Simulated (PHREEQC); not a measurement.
Part of a PHREEQC output (ion-association model, phreeqc.dat) (species under 1e-09 mol/kgw left out):

```
Initial solution 1.

-----------------------------Solution composition------------------------------

	Elements           Molality       Moles

	Br                4.900e-04   4.900e-04
	K                 4.900e-04   4.900e-04
	Mg                4.700e-03   4.700e-03
	S(6)              4.700e-03   4.700e-03

----------------------------Description of solution----------------------------

                                       pH  =   6.995      Charge balance
                                       pe  =   4.000
    Specific Conductance (µS/cm,  20°C)  = 787
                        Density (g/cm³)  =   0.99883
                               Volume (L)  =   1.00180
                        Activity of water  =   1.000
                 Ionic strength (mol/kgw)  =   1.503e-02
                       Mass of water (kg)  =   1.000e+00
                 Total alkalinity (eq/kg)  =   7.105e-18
                       Temperature (°C)  =  20.00
                  Electrical balance (eq)  =  -3.103e-13
 Percent error, 100*(Cat-|An|)/(Cat+|An|)  =  -0.00
                               Iterations  =   4
                                  Total H  = 1.110124e+02
                                  Total O  = 5.552502e+01

----------------------------Distribution of species----------------------------

                                               Log       Log       Log    mole V
   Species          Molality    Activity  Molality  Activity     Gamma  cm³/mol

   H+              1.124e-07   1.012e-07    -6.949    -6.995    -0.046      0.00
   OH-             7.665e-08   6.763e-08    -7.115    -7.170    -0.054     -4.23
   H2O             5.551e+01   9.998e-01     1.744    -0.000     0.000     18.05
Br            4.900e-04
   Br-             4.900e-04   4.314e-04    -3.310    -3.365    -0.055     24.39
K             4.900e-04
   K+              4.830e-04   4.264e-04    -3.316    -3.370    -0.054      8.91
   KSO4-           6.951e-06   6.182e-06    -5.158    -5.209    -0.051     34.04
Mg            4.700e-03
   Mg+2            3.639e-03   2.296e-03    -2.439    -2.639    -0.200    -21.38
   MgSO4           1.061e-03   1.064e-03    -2.974    -2.973     0.002      5.63
   MgOH+           5.826e-08   5.202e-08    -7.235    -7.284    -0.049     (0)
S(6)          4.700e-03
   SO4-2           3.632e-03   2.254e-03    -2.440    -2.647    -0.207     14.13
   MgSO4           1.061e-03   1.064e-03    -2.974    -2.973     0.002      5.63
   KSO4-           6.951e-06   6.182e-06    -5.158    -5.209    -0.051     34.04
   HSO4-           2.252e-08   1.993e-08    -7.647    -7.700    -0.053     39.99

------------------------------Saturation indices-------------------------------

  Phase               SI** log IAP   log K(293 K,   1 atm)

  H2(g)           -22.03    -25.12   -3.09  H2
  H2O(g)           -1.63     -0.00    1.63  H2O
  O2(g)           -40.93    -43.79   -2.85  O2

**For a gas, SI = log10(fugacity). Fugacity = pressure * phi / 1 atm.
  For ideal gases, phi = 1.
```

Q: What share of the K does its main species hold, and what mean charge does dissolved K carry?

A: K+ holds 99 % of the K; over all its species the charge per K is 0.97.

Precipitation was switched off in this run. Complexes and solids missing from the database can't appear. Rows of some solids may be left out of the saturation table. The pe isn't typed and stays at its default of 4, so the indices of metals, sulfur and redox gases mean little.
